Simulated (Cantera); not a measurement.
Source: NASA polynomial tables (part measured, part estimated), evaluated in Cantera. Values are per mole of reaction as written; species without (g) are pure solids or liquids, kept so even where they would boil at 1 bar. TiC: taken at fixed stoichiometry.

Question: Between 798 and 998 K, where is each reaction favourable under standard conditions?
- 6 TiCl3 + TiC → 7 TiCl2 + CCl4(g)

Answer: 
- 6 TiCl3 + TiC → 7 TiCl2 + CCl4(g): ΔG° is 771 kJ at 798 K and 763 kJ at 998 K; it stays positive (K < 1). ΔH° is 804 kJ and ΔS° 40 J/K at 998 K.
